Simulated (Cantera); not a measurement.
Input: 1 mol SiC, 0.0041 mol Si, 0.12 mol H₂.

Points: T (K) = 1723, 1823, 1923, 2023, 2123, 2223, 2323, 2423, 2523, 2623, 2723; P (Pa) = 1, 7.2, 52, 370, 2700, 19000, 140000, 1e+06.

Cantera's Mixture.equilibrate('TP', solver="vcs", rtol=1e-11, max_steps=5000) on the NASA tables stopped like this:

```
ERROR: FAILURE its = 5001!

*******************************************************************************
CanteraError thrown by MultiPhase::equilibrate:
VCS solver failed. Return code: -1
*******************************************************************************
```

### Question
What got this run through?

### Answer
Several could match; the one computed here: The failure is numerical, not chemical. The same input converged with solver="gibbs", rtol=1e-10, max_steps=50000, and the result passed a check of the equilibrium conditions:
```
   1723          1  SiC(b)
   1823          1  SiC(b)
   1923          1  C(gr) + SiC(b)
   2023          1  C(gr) + SiC(b)
   2123          1  C(gr)
   2223          1  C(gr)
   2323          1  C(gr)
   2423          1  C(gr)
   2523          1  C(gr)
   2623          1  gas only
   2723          1  gas only
   1723        7.2  Si(L) + SiC(b)
   1823        7.2  SiC(b)
   1923        7.2  SiC(b)
   2023        7.2  C(gr) + SiC(b)
   2123        7.2  C(gr) + SiC(b)
   2223        7.2  C(gr)
   2323        7.2  C(gr)
   2423        7.2  C(gr)
   2523        7.2  C(gr)
   2623        7.2  C(gr)
   2723        7.2  gas only
   1723         52  Si(L) + SiC(b)
   1823         52  Si(L) + SiC(b)
   1923         52  SiC(b)
   2023         52  SiC(b)
   2123         52  SiC(b)
   2223         52  C(gr) + SiC(b)
   2323         52  C(gr) + SiC(b)
   2423         52  C(gr)
   2523         52  C(gr)
   2623         52  C(gr)
   2723         52  C(gr)
   1723        370  Si(L) + SiC(b)
   1823        370  Si(L) + SiC(b)
   1923        370  Si(L) + SiC(b)
   2023        370  Si(L) + SiC(b)
   2123        370  SiC(b)
   2223        370  SiC(b)
   2323        370  C(gr) + SiC(b)
   2423        370  C(gr) + SiC(b)
   2523        370  C(gr) + SiC(b)
   2623        370  C(gr)
   2723        370  C(gr)
   1723       2700  Si(L) + SiC(b)
   1823       2700  Si(L) + SiC(b)
   1923       2700  Si(L) + SiC(b)
   2023       2700  Si(L) + SiC(b)
   2123       2700  Si(L) + SiC(b)
   2223       2700  Si(L) + SiC(b)
   2323       2700  SiC(b)
   2423       2700  SiC(b)
   2523       2700  C(gr) + SiC(b)
   2623       2700  C(gr) + SiC(b)
   2723       2700  C(gr) + SiC(b)
   1723    1.9e+04  Si(L) + SiC(b)
   1823    1.9e+04  Si(L) + SiC(b)
   1923    1.9e+04  Si(L) + SiC(b)
   2023    1.9e+04  Si(L) + SiC(b)
   2123    1.9e+04  Si(L) + SiC(b)
   2223    1.9e+04  Si(L) + SiC(b)
   2323    1.9e+04  Si(L) + SiC(b)
   2423    1.9e+04  Si(L) + SiC(b)
   2523    1.9e+04  SiC(b)
   2623    1.9e+04  SiC(b)
   2723    1.9e+04  SiC(b)
   1723    1.4e+05  Si(L) + SiC(b)
   1823    1.4e+05  Si(L) + SiC(b)
   1923    1.4e+05  Si(L) + SiC(b)
   2023    1.4e+05  Si(L) + SiC(b)
   2123    1.4e+05  Si(L) + SiC(b)
   2223    1.4e+05  Si(L) + SiC(b)
   2323    1.4e+05  Si(L) + SiC(b)
   2423    1.4e+05  Si(L) + SiC(b)
   2523    1.4e+05  Si(L) + SiC(b)
   2623    1.4e+05  Si(L) + SiC(b)
   2723    1.4e+05  Si(L) + SiC(b)
   1723      1e+06  Si(L) + SiC(b)
   1823      1e+06  Si(L) + SiC(b)
   1923      1e+06  Si(L) + SiC(b)
   2023      1e+06  Si(L) + SiC(b)
   2123      1e+06  Si(L) + SiC(b)
   2223      1e+06  Si(L) + SiC(b)
   2323      1e+06  Si(L) + SiC(b)
   2423      1e+06  Si(L) + SiC(b)
   2523      1e+06  Si(L) + SiC(b)
   2623      1e+06  Si(L) + SiC(b)
   2723      1e+06  Si(L) + SiC(b)
```

The gas is ideal and each condensed phase is pure. Mutual solubility and eutectic melting of coexisting phases are not modelled.
